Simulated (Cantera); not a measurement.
A perfectly stirred reactor is fed with C₂H₄ : O₂ : N₂ = 0.013 : 0.02 : 1 (molar parts), equivalence ratio 1.9, at 750 Torr; it is held at 1425 K, and followed from long to short residence time.

Detailed kinetics in Cantera: GRI-Mech 3.0 (53 species, 325 reactions). GRI-Mech 3.0 was tuned for natural gas; its chemistry of ethylene as a main component is partial and can be far from experiment. The temperature is held fixed by assumption; the heat of reaction is taken as removed at once.

```
quantity                  before     after
----------------------  --------  --------
x(C₂H₄) at τ = 11.0 s    4.54e-5   0.00194
x(O₂) at τ = 11.0 s     0.000101  0.000899
x(CH₄) at τ = 11.0 s    0.000736   0.00148
x(N₂O) at τ = 11.0 s    2.00e-10   3.09e-9
x(C₂H₂) at τ = 11.0 s    0.00246   5.09e-5
x(C₂H₄) at τ = 0.120 s  0.000257   0.00487
x(O₂) at τ = 0.120 s    0.000731   0.00542
x(CH₄) at τ = 0.120 s   0.000463  0.000272
x(N₂O) at τ = 0.120 s    2.23e-9   1.14e-9
x(C₂H₂) at τ = 0.120 s   0.00250   7.15e-5
```

What was changed between the two runs?
A) O2 0.02 to 0.009 parts
B) pressure from 750 Torr to 1500 Torr
C) temperature 1425 to 975 K
D) N2 1 to 0.41 parts

C, temperature 1425 to 975 K
